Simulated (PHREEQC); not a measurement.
Part of a PHREEQC output (ion-association model, wateq4f.dat) (species under 1e-09 mol/kgw left out):

```
Initial solution 1.

-----------------------------Solution composition------------------------------

	Elements           Molality       Moles

	C(4)              1.800e-02   1.800e-02
	Cu(2)             3.000e-03   3.000e-03
	Mg                1.000e-01   1.000e-01
	Na                1.800e-02   1.800e-02
	S(6)              1.030e-01   1.030e-01

----------------------------Description of solution----------------------------

                                       pH  =   6.833      Charge balance
                                       pe  =   4.000
                        Activity of water  =   0.997
                 Ionic strength (mol/kgw)  =   1.723e-01
                       Mass of water (kg)  =   1.000e+00
                 Total alkalinity (eq/kg)  =   1.800e-02
                       Total CO2 (mol/kg)  =   1.800e-02
                       Temperature (°C)  =  50.00
                  Electrical balance (eq)  =   7.911e-11
 Percent error, 100*(Cat-|An|)/(Cat+|An|)  =   0.00
                               Iterations  =  10
                                  Total H  = 1.110273e+02
                                  Total O  = 5.597066e+01

----------------------------Distribution of species----------------------------

                                               Log       Log       Log    mole V
   Species          Molality    Activity  Molality  Activity     Gamma  cm³/mol

   OH-             5.085e-07   3.603e-07    -6.294    -6.443    -0.150     (0)
   H+              1.844e-07   1.469e-07    -6.734    -6.833    -0.099      0.00
   H2O             5.551e+01   9.970e-01     1.744    -0.001     0.000     18.23
C(4)          1.800e-02
   HCO3-           1.154e-02   8.614e-03    -1.938    -2.065    -0.127     (0)
   CO2             2.355e-03   2.450e-03    -2.628    -2.611     0.017     (0)
   MgHCO3+         2.073e-03   1.491e-03    -2.684    -2.826    -0.143     (0)
   CuCO3           1.431e-03   1.489e-03    -2.844    -2.827     0.017     (0)
   CuHCO3+         4.104e-04   3.048e-04    -3.387    -3.516    -0.129     (0)
   MgCO3           6.607e-05   6.874e-05    -4.180    -4.163     0.017     (0)
   NaHCO3          5.792e-05   6.026e-05    -4.237    -4.220     0.017     (0)
   Cu(CO3)2-2      2.418e-05   7.357e-06    -4.617    -5.133    -0.517     (0)
   CO3-2           1.266e-05   3.926e-06    -4.898    -5.406    -0.508     (0)
   NaCO3-          3.900e-06   2.911e-06    -5.409    -5.536    -0.127     (0)
Cu(2)         3.000e-03
   CuCO3           1.431e-03   1.489e-03    -2.844    -2.827     0.017     (0)
   CuHCO3+         4.104e-04   3.048e-04    -3.387    -3.516    -0.129     (0)
   Cu2(OH)2+2      3.263e-04   9.930e-05    -3.486    -4.003    -0.517     (0)
   Cu+2            2.159e-04   7.061e-05    -3.666    -4.151    -0.485     (0)
   CuSO4           1.942e-04   2.021e-04    -3.712    -3.695     0.017     (0)
   Cu(OH)2         6.535e-05   6.800e-05    -4.185    -4.168     0.017     (0)
   Cu(CO3)2-2      2.418e-05   7.357e-06    -4.617    -5.133    -0.517     (0)
   CuOH+           6.662e-06   4.794e-06    -5.176    -5.319    -0.143     (0)
Mg            1.000e-01
   MgSO4           6.097e-02   6.344e-02    -1.215    -1.198     0.017     (0)
   Mg+2            3.689e-02   1.250e-02    -1.433    -1.903    -0.470     (0)
   MgHCO3+         2.073e-03   1.491e-03    -2.684    -2.826    -0.143     (0)
   MgCO3           6.607e-05   6.874e-05    -4.180    -4.163     0.017     (0)
   MgOH+           3.238e-06   2.473e-06    -5.490    -5.607    -0.117     (0)
Na            1.800e-02
   Na+             1.678e-02   1.244e-02    -1.775    -1.905    -0.130     (0)
   NaSO4-          1.156e-03   8.625e-04    -2.937    -3.064    -0.127     (0)
   NaHCO3          5.792e-05   6.026e-05    -4.237    -4.220     0.017     (0)
   NaCO3-          3.900e-06   2.911e-06    -5.409    -5.536    -0.127     (0)
S(6)          1.030e-01
   MgSO4           6.097e-02   6.344e-02    -1.215    -1.198     0.017     (0)
   SO4-2           4.068e-02   1.195e-02    -1.391    -1.923    -0.532     (0)
   NaSO4-          1.156e-03   8.625e-04    -2.937    -3.064    -0.127     (0)
   CuSO4           1.942e-04   2.021e-04    -3.712    -3.695     0.017     (0)
   HSO4-           4.240e-07   3.094e-07    -6.373    -6.510    -0.137     (0)

------------------------------Saturation indices-------------------------------

  Phase               SI** log IAP   log K(323 K,   1 atm)

  Antlerite         4.66     12.95    8.29  Cu3(OH)4SO4
  Azurite           8.75     10.75    2.00  Cu3(OH)2(CO3)2
  Brochantite       7.12     22.46   15.34  Cu4(OH)6SO4
  Brucite          -3.54     11.76   15.30  Mg(OH)2
  Chalcanthite     -3.52     -6.08   -2.56  CuSO4:5H2O
  CO2(g)           -0.90     -2.61   -1.71  CO2
  Cu(OH)2           1.74      9.51    7.78  Cu(OH)2
  CuCO3             0.07     -9.56   -9.63  CuCO3
  CuOCuSO4         -6.07      3.44    9.51  CuO:CuSO4
  CuSO4            -8.06     -6.07    1.98  CuSO4
  Epsomite         -1.85     -3.83   -1.98  MgSO4:7H2O
  H2(g)           -21.67    -24.92   -3.25  H2
  H2O(g)           -0.91     -0.00    0.91  H2O
  Langite           7.92     22.46   14.54  Cu4(OH)6SO4:H2O
  Magnesite         1.07     -7.31   -8.38  MgCO3
  Malachite         6.10     10.13    4.03  Cu2(OH)2CO3
  Mirabilite       -5.71     -5.75   -0.04  Na2SO4:10H2O
  Nahcolite        -3.63     -3.97   -0.34  NaHCO3
  Natron           -8.81     -9.23   -0.42  Na2CO3:10H2O
  O2(g)           -32.08    -35.11   -3.03  O2
  Tenorite          2.76      9.51    6.76  CuO
  Thenardite       -5.52     -5.73   -0.21  Na2SO4
  Thermonatrite    -9.18     -9.22   -0.03  Na2CO3:H2O
  Trona           -11.37    -13.19   -1.82  NaHCO3:Na2CO3:2H2O

**For a gas, SI = log10(fugacity). Fugacity = pressure * phi / 1 atm.
  For ideal gases, phi = 1.
```

Task: What share of the Na does its main species hold, and what mean charge does dissolved Na carry?

Result: Na+ holds 93 % of the Na; over all its species the charge per Na is 0.87.

No solid was allowed to form. Examples of supersaturated solids here: Malachite, Cu(OH)2. Others may be too. Constants without temperature data keep their 25 °C values here. Rows of some solids may be left out of the saturation table. The pe isn't typed and stays at its default of 4, so the indices of metals, sulfur and redox gases mean little. Solids whose constants lack an enthalpy keep their 25 °C log K in the table.
